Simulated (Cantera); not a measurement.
Mixture: C2H4 : O2 : N2 = 1 : 1.5 : 6 (molar parts), at 101000 Pa, adiabatic and at constant volume. Ignition delay is the time to a rise of 400 K.

Model: GRI-Mech 3.0 (53 species, 325 reactions), integrated in Cantera. GRI-Mech 3.0 was tuned for natural gas; its chemistry of ethylene as a main component is partial and can be far from experiment.

### Question
What does this change do: pressure from 101000 Pa to 1000000 Pa?

### Answer
```
quantity                                               before       after
--------------------------------------------------  ---------  ----------
delay at 1000 K                                       0.293 s     77.2 ms
delay at 1100 K                                       10.9 ms     10.4 ms
delay at 1200 K                                      0.584 ms    0.957 ms
delay at 1300 K                                      0.102 ms     91.4 µs
delay at 1400 K                                       44.3 µs     14.6 µs
delay at 1500 K                                       26.1 µs     4.76 µs
delay at 1600 K                                       17.5 µs     2.50 µs
apparent activation energy between 1400 and 1600 K  86 kJ/mol  160 kJ/mol
```

### Question
What does this change do: 0.011 parts H2 added?

### Answer
```json
[
 {"quantity": "delay at 1000 K", "before": "0.293 s", "after": "94.9 ms"},
 {"quantity": "delay at 1100 K", "before": "10.9 ms", "after": "6.24 ms"},
 {"quantity": "delay at 1200 K", "before": "0.584 ms", "after": "0.430 ms"},
 {"quantity": "delay at 1300 K", "before": "0.102 ms", "after": "89.0 µs"},
 {"quantity": "delay at 1400 K", "before": "44.3 µs", "after": "41.7 µs"},
 {"quantity": "delay at 1500 K", "before": "26.1 µs", "after": "25.4 µs"},
 {"quantity": "delay at 1600 K", "before": "17.5 µs", "after": "17.3 µs"},
 {"quantity": "apparent activation energy between 1400 and 1600 K", "before": "86 kJ/mol", "after": "82 kJ/mol"}
]
```
